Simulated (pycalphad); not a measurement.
CALPHAD calculation (pycalphad, COST 507 light-alloy database (1999)), 1 atm. No gas phase is included, though pure Mn would boil below 2600 K. The data set is of 1999 and partly superseded. Not assessed as a whole: an extrapolation from subsystems, which can miss ternary compounds. Diffusion is slow at the low end, where real alloys seldom reach equilibrium.

# Si-77.42Ti-16.84Mn (wt.%): equilibrium cooling sequence

| T (K) | phases above | phases below |
|---|---|---|
| 1549.2 | liquid | liquid + SI3TI5 |
| 1493.8 | liquid + SI3TI5 | bcc + liquid + SI3TI5 |
| 1425.0 | bcc + liquid + SI3TI5 | bcc + SI3TI5 |
| 1121.2 | bcc + SI3TI5 | bcc + SI3TI5 + SITI3 |
| 1075.8 | bcc + SI3TI5 + SITI3 | ALPHA_TIMN + bcc + SITI3 |
| 827.2 | ALPHA_TIMN + bcc + SITI3 | ALPHA_TIMN + hcp + SITI3 |

Changes were sought between steps of 100 K, so a narrower field can be missed.

Database names, with the compositions (at.%) that they take in these runs: SI3TI5: Ti 63 Si 36; SITI3: Ti 75 Si 25; ALPHA_TIMN: Ti 50 Mn 50.
